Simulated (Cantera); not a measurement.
A perfectly stirred reactor is fed with C2H6 : O2 : N2 = 1 : 1.94 : 21.4 (molar parts), equivalence ratio 1.8, at 23000 Pa; it is adiabatic with a 800 K inlet, and is followed from long to short residence time, starting on the burning branch (τ in s: 0.025, 0.013, 0.0064, 0.0033, 0.0017, 0.00084, 0.00043, 0.00022, 0.00011, 5.7e-05).

Detailed kinetics in Cantera: GRI-Mech 3.0 (53 species, 325 reactions).

Q: Predict: blow-out, bracketed by the residence times tried; x(C2H6) at τ = 25.0 ms; x(O2) at τ = 25.0 ms; x(H) at τ = 25.0 ms; x(H2O2) at τ = 25.0 ms; x(CH2) at τ = 25.0 ms; x(C2H6) at τ = 0.840 ms; x(O2) at τ = 0.840 ms.

A: 
* **blow-out, bracketed by the residence times tried**: burning at 25.0 ms, out at 13.0 ms
* **x(C2H6) at τ = 25.0 ms**: 0.000711
* **x(O2) at τ = 25.0 ms**: 0.00921
* **x(H) at τ = 25.0 ms**: 0.000184
* **x(H2O2) at τ = 25.0 ms**: 7.26e-8
* **x(CH2) at τ = 25.0 ms**: 1.74e-6
* **x(C2H6) at τ = 0.840 ms**: 0.0411
* **x(O2) at τ = 0.840 ms**: 0.0797
